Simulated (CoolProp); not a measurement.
The fluid at 293.15 K and 0.218 MPa flows at 0.19 m/s in a round tube of 2 mm bore and 0.25 µm roughness, fully developed (64/Re and Nu = 3.66 if laminar; Colebrook and Gnielinski if turbulent). The same conditions are run with several fluids, on thermodynamics alone (safety and materials aside).

Model: reference Helmholtz-energy equation of state of each fluid (toluene: Lemmon 2006; methanol: de Reuck 1993; n-dodecane: Lemmon 2004; n-hexane: Thol 2019; R245fa: Akasaka 2015), in CoolProp.

```
fluid       Reynolds number  Darcy friction factor  pressure drop (Pa/m)  heat-transfer coefficient (W/(m² K))  mass flow (kg/h)
----------  ---------------  ---------------------  --------------------  ------------------------------------  ----------------
toluene                 561                  0.114                   893                                   241              1.86
methanol                513                  0.125                   890                                   368              1.70
n-dodecane              191                  0.335                  2270                                   250              1.61
n-hexane                799                 0.0801                   477                                   223              1.42
R245fa                 1220                 0.0522                   638                                   171              2.91
```

Transport values come from each fluid's own correlations; those of R245fa are estimates that may be off by 10 % or more.
